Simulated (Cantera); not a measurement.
A freely propagating, adiabatic, planar premixed flame of 5.64 % C₂H₆, 19.7 % O₂, 74.4 % N₂, 0.175 % H₂, equivalence ratio 1.0, unburnt at 450 K and 3750 Torr; mixture-averaged transport, grid criteria slope 0.08 and curve 0.16, no radiation.

Model: GRI-Mech 3.0 (53 species, 325 reactions), integrated in Cantera. Burning velocities carry a grid error of a few per cent, more on coarse grids.

Question: Predict: laminar burning velocity; thermal thickness; peak x(CH₂); peak x(HO₂).

Answer: 
```json
{
  "laminar_burning_velocity": "55.3 cm/s",
  "thermal_thickness": "0.0908 mm",
  "peak x(CH₂)": "4.75e-5",
  "peak x(HO₂)": "0.000558"
}
```
